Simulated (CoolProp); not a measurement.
A simple Rankine cycle with R1234yf: condensing at 288.15 K, boiler at 1.7 MPa, turbine inlet 349.8 K, turbine efficiency 0.9, pump efficiency 0.8, no recuperator. Each further row changes one setting.

Computed with CoolProp (reference Helmholtz-energy equation of state, Lemmon 2022).

| case | thermal efficiency (%) | net work (kJ/kg) | heat in (kJ/kg) | turbine exit temperature (K) | volume ratio over the turbine |
|---|---|---|---|---|---|
| as stated | 10.3 | 20.1 | 196 | 310.8 | 3.58 |
| turbine inlet 369.8 K | 10.3 | 22.6 | 220 | 332.7 | 3.45 |
| condensing temperature 280.15 K | 11.9 | 24.5 | 206 | 304.2 | 4.58 |
| boiler pressure 1.19 MPa | 7.6 | 15.6 | 205 | 324.6 | 2.37 |
| turbine efficiency 0.8 | 9.1 | 17.7 | 196 | 313.2 | 3.62 |
